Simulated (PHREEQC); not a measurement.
Part of a PHREEQC output (ion-association model, wateq4f.dat) (species under 1e-09 mol/kgw left out):

```
Initial solution 1.

-----------------------------Solution composition------------------------------

	Elements           Molality       Moles

	Br                3.000e-02   3.000e-02
	Cl                1.300e-03   1.300e-03
	Cu(2)             2.300e-04   2.300e-04
	K                 3.000e-02   3.000e-02
	N(5)              4.600e-04   4.600e-04
	Pb                6.500e-04   6.500e-04

----------------------------Description of solution----------------------------

                                       pH  =   5.570      Charge balance
                                       pe  =   4.000
                        Activity of water  =   0.999
                 Ionic strength (mol/kgw)  =   3.201e-02
                       Mass of water (kg)  =   1.000e+00
                 Total alkalinity (eq/kg)  =   2.049e-15
                       Temperature (°C)  =  25.00
                  Electrical balance (eq)  =   4.403e-15
 Percent error, 100*(Cat-|An|)/(Cat+|An|)  =   0.00
                               Iterations  =   8
                                  Total H  = 1.110124e+02
                                  Total O  = 5.550760e+01

----------------------------Distribution of species----------------------------

                                               Log       Log       Log    mole V
   Species          Molality    Activity  Molality  Activity     Gamma  cm³/mol

   H+              3.089e-06   2.692e-06    -5.510    -5.570    -0.060      0.00
   OH-             4.421e-09   3.714e-09    -8.354    -8.430    -0.076     (0)
   H2O             5.551e+01   9.989e-01     1.744    -0.000     0.000     18.07
Br            3.000e-02
   Br-             2.969e-02   2.513e-02    -1.527    -1.600    -0.073     (0)
   PbBr+           3.005e-04   2.543e-04    -3.522    -3.595    -0.073     (0)
   PbBr2           2.967e-06   2.989e-06    -5.528    -5.525     0.003     (0)
Cl            1.300e-03
   Cl-             1.291e-03   1.086e-03    -2.889    -2.964    -0.075     (0)
   PbCl+           8.776e-06   7.427e-06    -5.057    -5.129    -0.073     (0)
   CuCl+           4.249e-07   3.584e-07    -6.372    -6.446    -0.074     (0)
   PbCl2           1.268e-08   1.278e-08    -7.897    -7.894     0.003     (0)
Cu(2)         2.300e-04
   Cu+2            2.283e-04   1.227e-04    -3.641    -3.911    -0.270     (0)
   CuOH+           5.395e-07   4.551e-07    -6.268    -6.342    -0.074     (0)
   CuCl+           4.249e-07   3.584e-07    -6.372    -6.446    -0.074     (0)
   Cu(OH)2         3.502e-07   3.528e-07    -6.456    -6.452     0.003     (0)
   Cu2(OH)2+2      1.767e-07   9.064e-08    -6.753    -7.043    -0.290     (0)
K             3.000e-02
   K+              3.000e-02   2.523e-02    -1.523    -1.598    -0.075     (0)
N(5)          4.600e-04
   NO3-            4.588e-04   3.838e-04    -3.338    -3.416    -0.078     (0)
   PbNO3+          1.153e-06   9.756e-07    -5.938    -6.011    -0.073     (0)
Pb            6.500e-04
   Pb+2            3.351e-04   1.719e-04    -3.475    -3.765    -0.290     (0)
   PbBr+           3.005e-04   2.543e-04    -3.522    -3.595    -0.073     (0)
   PbCl+           8.776e-06   7.427e-06    -5.057    -5.129    -0.073     (0)
   PbBr2           2.967e-06   2.989e-06    -5.528    -5.525     0.003     (0)
   PbOH+           1.469e-06   1.243e-06    -5.833    -5.905    -0.073     (0)
   PbNO3+          1.153e-06   9.756e-07    -5.938    -6.011    -0.073     (0)
   Pb2OH+3         2.149e-08   4.783e-09    -7.668    -8.320    -0.653     (0)
   PbCl2           1.268e-08   1.278e-08    -7.897    -7.894     0.003     (0)

------------------------------Saturation indices-------------------------------

  Phase               SI** log IAP   log K(298 K,   1 atm)

  Atacamite        -1.42      5.92    7.34  Cu2(OH)3Cl
  Cotunnite        -4.92     -9.69   -4.77  PbCl2
  Cu(OH)2          -1.41      7.23    8.64  Cu(OH)2
  Cu2(OH)3NO3      -3.77      5.47    9.24  Cu2(OH)3NO3
  H2(g)           -19.14    -22.29   -3.15  H2
  H2O(g)           -1.51     -0.00    1.51  H2O
  Litharge         -5.35      7.37   12.72  PbO
  Massicot         -5.54      7.37   12.91  PbO
  Melanothallite  -13.57     -9.84    3.73  CuCl2
  Minium          -32.43     41.26   73.69  Pb3O4
  O2(g)           -44.91    -47.80   -2.89  O2
  Pb(OH)2          -0.78      7.37    8.15  Pb(OH)2
  Pb2O(OH)2       -11.45     14.75   26.20  PbO:Pb(OH)2
  Pb2O3           -27.15     33.89   61.04  Pb2O3
  PbMetal         -16.03    -11.76    4.27  Pb
  PbO:0.3H2O       -5.61      7.37   12.98  PbO:0.33H2O
  Plattnerite     -22.79     26.51   49.30  PbO2
  Tenorite         -0.39      7.23    7.62  CuO

**For a gas, SI = log10(fugacity). Fugacity = pressure * phi / 1 atm.
  For ideal gases, phi = 1.
```

Q: What share of the Br does its main species hold, and what mean charge does dissolved Br carry?

A: Br- holds 99 % of the Br; over all its species the charge per Br is -0.98.

This is a speciation only: nothing precipitates in the calculation. Rows of some solids may be left out of the saturation table. The pe isn't typed and stays at its default of 4, so the indices of metals, sulfur and redox gases mean little.
